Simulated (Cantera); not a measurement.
Predominance diagram of Cu at 1050 K against the partial pressures of O₂ and H₂O (log10, bar). Source: NASA polynomial tables (part measured, part estimated), evaluated in Cantera. Candidates: Cu(s), CuO(s), Cu(OH)₂(s), Cu₂O(s). Only these pure phases compete in this equilibrium. 

```
log p(H₂O) \ log p(O₂)
        columns: -31, -29.5, -28, -26.6, -25.1, -23.6, -22.1, -20.7, -19.2, -17.7, -16.2, -14.8, -13.3, -11.8, -10.3, -8.9, -7.4, -5.9, -4.4, -3, -1.5, 0
      1  A A A A A A A A A B B B B B B C C C C D D D
   -0.1  A A A A A A A B B B B B B B B C C C C D D D
   -1.3  A A A A A A B B B B B B B B B C C C C D D D
   -2.4  A A A A B B B B B B B B B B B C C C C D D D
   -3.6  A A B B B B B B B B B B B B B C C C C D D D
   -4.7  A B B B B B B B B B B B B B B C C C C D D D
   -5.9  B B B B B B B B B B B B B B B C C C C D D D
     -7  B B B B B B B B B B B B B B B C C C C D D D
   -8.1  B B B B B B B B B B B B B B B C C C C D D D
   -9.3  B B B B B B B B B B B B B B B C C C C D D D
  -10.4  B B B B B B B B B B B B B B B C C C C D D D
  -11.6  B B B B B B B B B B B B B B B C C C C D D D
  -12.7  B B B B B B B B B B B B B B B C C C C D D D
  -13.9  B B B B B B B B B B B B B B B C C C C D D D
    -15  B B B B B B B B B B B B B B B C C C C D D D
```

A: out of reach (another gas would pass 10 bar, or a non-metal would condense); B: Cu(s); C: Cu₂O(s); D: CuO(s).
